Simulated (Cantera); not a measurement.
A Cantera script and what it prints.

```python
import numpy as np
import cantera as ct

gas_names = """
    H2 ZrO2 H2O2
""".split()
cond_names = """
    Zr(a) Zr(b) Zr(L)
""".split()


# ... load() reads the species with a 1 bar reference pressure and builds the phases ...
species = {s.name: s for s in load("nasa_gas.yaml", gas_names) + load("nasa_condensed.yaml", cond_names)}
# Each term lists the table entries of one substance; the one whose range holds T is used.
reactions = {
    'H2(g) + ZrO2(g) = H2O2(g) + Zr':
        [(-1, ['H2']), (-1, ['ZrO2']), (1, ['H2O2']), (1, ['Zr(a)', 'Zr(b)', 'Zr(L)'])],
}


def pick(names, T):
    return next(species[n] for n in names if species[n].thermo.min_temp <= T <= species[n].thermo.max_temp)


results = []
for label, terms in reactions.items():
    print(label)
    print("     T/K   dH/kJ  dS/(J/K)   dG/kJ   log10 K")
    for T in [300, 1173, 1373, 1573, 1773, 1973, 2173, 2373, 2573, 2773, 2973]:
        used = [(nu, pick(names, T)) for nu, names in terms]
        dH = sum(nu * s.thermo.h(T) for nu, s in used) / 1e6
        dS = sum(nu * s.thermo.s(T) for nu, s in used) / 1e3
        dG = dH - T * dS / 1e3
        logK = -dG * 1e6 / (ct.gas_constant * T * np.log(10))
        results.append((label, T, dH, dS, dG, logK, [s.name for _, s in used]))
        print(f"{T:8g} {dH:8.1f} {dS:8.1f} {dG:8.1f} {logK:8.2f}")
```

Result:

```
H2(g) + ZrO2(g) = H2O2(g) + Zr
     T/K   dH/kJ  dS/(J/K)   dG/kJ   log10 K
     300    149.9   -131.1    189.2   -32.94
    1173    154.7   -128.9    306.0   -13.63
    1373    156.1   -127.8    331.7   -12.62
    1573    158.0   -126.6    357.1   -11.86
    1773    160.4   -125.2    382.3   -11.26
    1973    163.3   -123.6    407.2   -10.78
    2173    188.0   -111.9    431.3   -10.37
    2373    192.9   -109.8    453.4    -9.98
    2573    197.9   -107.8    475.2    -9.65
    2773    203.0   -105.9    496.5    -9.35
    2973    208.1   -104.1    517.5    -9.09
```

Cantera with NASA thermochemical tables; ideal gases at 1 bar, condensed phases pure. Condensed species are held in their standard states even where they would react or evaporate.
